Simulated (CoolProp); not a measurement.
A single-stage vapour-compression cycle with the fluid: evaporating at 328.15 K (dew point), condensing at 374.15 K (bubble point), superheat 0 K, subcooling 2 K, compressor efficiency 0.7, no pressure losses. The same conditions are run with several fluids, on thermodynamics alone (safety and materials aside).

Values from CoolProp's reference Helmholtz-energy equation of state of each fluid (n-perfluorohexane: Gao 2022; tetrahydrofuran: Fiedler 2023; n-perfluoropentane: Gao 2022; 1,2-dichloroethane: Thol 2015; cyclopropane: Polt 1992; isopentane: Lemmon 2006). The equations of Platzer and Polt are older, rougher fits.

Q: Rank n-perfluorohexane, tetrahydrofuran, n-perfluoropentane, 1,2-dichloroethane, cyclopropane, isopentane by cooling COP, highest first.

A: 1,2-dichloroethane (4.49), tetrahydrofuran (4.41), isopentane (3.80), cyclopropane (3.44), n-perfluorohexane (2.85), n-perfluoropentane (2.59)

```tsv
fluid	pressure ratio	discharge temperature (K)	refrigerating effect (kJ/kg)	volumetric capacity (kJ/m³)
n-perfluorohexane	3.86	374.1	35.2	437
tetrahydrofuran	3.99	390.3	339	642
n-perfluoropentane	3.31	374.1	31.2	877
1,2-dichloroethane	4.50	401.0	280	389
cyclopropane	2.46	389.9	226	6660
isopentane	3.11	374.1	207	1410
```

The compression ends wet for: n-perfluorohexane; n-perfluoropentane; isopentane.
